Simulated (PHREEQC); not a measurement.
Part of a PHREEQC output (ion-association model, phreeqc.dat) (species under 1e-09 mol/kgw left out):

```
Initial solution 1.

-----------------------------Solution composition------------------------------

	Elements           Molality       Moles

	Cl                6.200e-02   6.200e-02
	Cu(2)             3.800e-02   3.800e-02
	Li                6.200e-02   6.200e-02
	N(5)              7.600e-02   7.600e-02

----------------------------Description of solution----------------------------

                                       pH  =   4.474      Charge balance
                                       pe  =   4.000
    Specific Conductance (µS/cm,  25°C)  = 12442
                        Density (g/cm³)  =   1.00438
                               Volume (L)  =   1.00535
                        Activity of water  =   0.996
                 Ionic strength (mol/kgw)  =   1.719e-01
                       Mass of water (kg)  =   1.000e+00
                 Total alkalinity (eq/kg)  =   5.377e-14
                       Temperature (°C)  =  25.00
                  Electrical balance (eq)  =   1.228e-13
 Percent error, 100*(Cat-|An|)/(Cat+|An|)  =   0.00
                               Iterations  =   8
                                  Total H  = 1.110125e+02
                                  Total O  = 5.573426e+01

----------------------------Distribution of species----------------------------

                                               Log       Log       Log    mole V
   Species          Molality    Activity  Molality  Activity     Gamma  cm³/mol

   H+              4.176e-05   3.356e-05    -4.379    -4.474    -0.095      0.00
   H2O             5.551e+01   9.960e-01     1.744    -0.002     0.000     18.07
Cl            6.200e-02
   Cl-             5.996e-02   4.358e-02    -1.222    -1.361    -0.139     18.43
   CuCl+           1.978e-03   1.444e-03    -2.704    -2.841    -0.137      1.09
   CuCl2           3.247e-05   3.378e-05    -4.489    -4.471     0.017     31.02
   CuCl3-          7.159e-09   5.223e-09    -8.145    -8.282    -0.137     (0)
Cu(2)         3.800e-02
   Cu+2            3.595e-02   1.231e-02    -1.444    -1.910    -0.465    -25.80
   CuCl+           1.978e-03   1.444e-03    -2.704    -2.841    -0.137      1.09
   CuCl2           3.247e-05   3.378e-05    -4.489    -4.471     0.017     31.02
   Cu2(OH)2+2      1.816e-05   5.839e-06    -4.741    -5.234    -0.493     (0)
   CuOH+           5.007e-06   3.653e-06    -5.300    -5.437    -0.137     (0)
   Cu(OH)2         2.177e-07   2.265e-07    -6.662    -6.645     0.017     (0)
   CuCl3-          7.159e-09   5.223e-09    -8.145    -8.282    -0.137     (0)
Li            6.200e-02
   Li+             6.200e-02   4.743e-02    -1.208    -1.324    -0.116     -1.06
N(5)          7.600e-02
   NO3-            7.600e-02   5.379e-02    -1.119    -1.269    -0.150     29.87

------------------------------Saturation indices-------------------------------

  Phase               SI** log IAP   log K(298 K,   1 atm)

  H2(g)           -17.00    -20.10   -3.10  H2
  H2O(g)           -1.50     -0.00    1.50  H2O
  O2(g)           -49.29    -52.19   -2.89  O2

**For a gas, SI = log10(fugacity). Fugacity = pressure * phi / 1 atm.
  For ideal gases, phi = 1.
```

**Question.** What share of the Cu does its main species hold, and what mean charge does dissolved Cu carry?

**Answer.** Cu+2 holds 95 % of the Cu; over all its species the charge per Cu is 1.95.

No solid was allowed to form. Rows of some solids may be left out of the saturation table. The pe isn't typed and stays at its default of 4, so the indices of metals, sulfur and redox gases mean little.
